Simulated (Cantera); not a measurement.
Cantera run:

```python
import numpy as np
import cantera as ct

gas_names = """
    C CN CO CO2 C2 CCN CNC C2N2 C2O C3 C3O2 C4 C4N2 C5 N NCO NO NO2 NO3 N2 N2O O O2 O3 Si SiC SiC2 SiN
    SiO SiO2 Si2 Si2C Si2N Si3
""".split()
cond_names = """
    C(gr) Si(cr) Si(L) SiC(b) SiO2(Lqz) SiO2(hqz) SiO2(L) Si2N2O(s) Si3N4(a)
""".split()


# ... load() reads the species with a 1 bar reference pressure and builds the phases ...
atoms = {
    'SiC': {'Si': 1, 'C': 1},
    'CO2': {'C': 1, 'O': 2},
    'N2': {'N': 2},
}
top_T = {'C(gr)': 4500, 'SiC(b)': 3050, 'Si2N2O(s)': 2100, 'Si3N4(a)': 2400}  # K; cautious upper limits of use, not melting points


# ... equilibrate(T, P, feed) seeds the gas with the atoms and calls Mixture.equilibrate('TP', solver="vcs", rtol=1e-11, max_steps=5000) ...
results = []
T = 2073  # K
P = 1  # Pa
for m in [0.18, 0.23, 0.29, 0.37, 0.48, 0.61, 0.78, 0.99, 1.3, 1.6, 2.1, 2.6]:
    feed = {'SiC': 1, 'CO2': m, 'N2': 72}  # mol
    mix = equilibrate(T, P, feed)
    results.append((T, P, feed, dict(zip(mix.species_names, mix.species_moles))))

top = {s: max(r[3][s] / sum(r[3][g] for g in gas_names) for r in results) for s in gas_names}
cols = sorted((s for s in top if top[s] > 0.0001), key=lambda s: -top[s])[:6]
seen = [c for c in cond_names if any(r[3].get(c, 0) > 1e-12 for r in results)]
print("log10 of partial pressures in bar; condensed amounts in mol")
print(f"{'n(CO2)':>10s}" + "".join(f"{s[:9]:>10s}" for s in cols + seen))
for T, P, feed, n in results:
    ng = sum(n[g] for g in gas_names)
    print(f"{feed['CO2']:10.4g}" + "".join(f"{np.log10(max(n[s] / ng * P / 1e5, 1e-99)):10.3f}" for s in cols)
          + "".join(f"{n.get(c, 0):10.4g}" for c in seen))
```

It prints:

```
log10 of partial pressures in bar; condensed amounts in mol
    n(CO2)        N2        CO        Si       SiO         O       CO2     C(gr)
      0.18    -5.008    -7.309    -6.891   -11.011   -17.610   -19.357    0.6733
      0.23    -5.009    -7.203    -6.891   -10.906   -17.504   -19.145    0.6233
      0.29    -5.010    -7.104    -6.892   -10.806   -17.404   -18.945    0.5633
      0.37    -5.011    -6.999    -6.893   -10.702   -17.300   -18.735    0.4833
      0.48    -5.012    -6.887    -6.894   -10.592   -17.188   -18.512    0.3732
      0.61    -5.013    -6.784    -6.896   -10.491   -17.085   -18.307    0.2432
      0.78    -5.015    -6.680    -6.898   -10.388   -16.980   -18.097    0.0732
      0.99    -5.018    -6.579    -6.877    -9.579   -16.192   -17.208         0
       1.3    -5.019    -6.515    -7.032    -7.400   -13.858   -14.810         0
       1.6    -5.021    -6.464    -7.277    -7.100   -13.314   -14.214         0
       2.1    -5.025    -6.392   -12.402    -6.882    -7.970    -8.800         0
       2.6    -5.030    -6.340   -13.148    -6.887    -7.229    -8.006         0
```

Equilibrium computed with Cantera from the NASA thermochemical tables; the gas is ideal and each condensed phase is pure.
